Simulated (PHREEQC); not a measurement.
Sulfide liquor

Make-up at 25 °C: 87 mmol/kgw NH4HS, 1.6 mmol/kgw NaCl and 0.63 mmol/kgw FeCl2. Closed to the air; pH follows from the charge balance.

Model: ion-association model, phreeqc.dat, run in PHREEQC.

Task: Give the saturation index SI = log(IAP/K) of Mackinawite (FeS), FeS(ppt) (FeS), before anything precipitates. Which could form?

Result: Mackinawite +0.81; FeS(ppt) +0.08. Supersaturated: Mackinawite, FeS(ppt). (pH 8.09.)

A positive SI says that a solid can form, not how fast.
